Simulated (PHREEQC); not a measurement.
Dissolve 0.00042 mol/kgw Na2HAsO4 and 0.13 mol/kgw CaCl2 at 25 °C. Closed to the air; pH follows from the charge balance.

The numbers come from PHREEQC with the ion-association model, wateq4f.dat.

No solid was allowed to form.

Question: Estimate the pH, activity of water.

Answer: pH 8.46; activity of water 0.993.

Question: In which forms is As present?

Answer: HAsO4-2 98 %, H2AsO4- 1.9 % of the As.

Saturation is exceeded, for instance for Ca3(AsO4)2:4w; the values hold only as long as no solid forms. Complexes and solids missing from the database can't appear. The database has no arsenate complexes of Ca.
